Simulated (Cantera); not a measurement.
An isothermal, constant-pressure homogeneous reactor starts with 72.9 % CH4, 27.0 % CO2, 0.182 % N2, at 1498 K and 8.68 atm.

Model: GRI-Mech 3.0 (53 species, 325 reactions), integrated in Cantera. GRI-Mech 3.0 stops at C3 and has no aromatics, soot or wall deposition, so with more carbon than oxygen in the feed, carbon stays in small species such as C2H2 where larger ones or solid carbon would form.

Q: Predict: x(CH4) at 50.0 s; x(CO2) at 50.0 s; x(CH2CO) at 50.0 s; x(C2H6) at 50.0 s; x(H2O) at 50.0 s.

A: 
| Quantity | Result |
|---|---|
| x(CH4) at 50.0 s | 0.238 (gas-phase equilibrium 0.229) |
| x(CO2) at 50.0 s | 0.00325 (gas-phase equilibrium 1.08e-5) |
| x(CH2CO) at 50.0 s | 3.83e-6 (gas-phase equilibrium 3.50e-6) |
| x(C2H6) at 50.0 s | 0.000489 (gas-phase equilibrium 0.000434) |
| x(H2O) at 50.0 s | 0.00998 (gas-phase equilibrium 3.36e-5) |
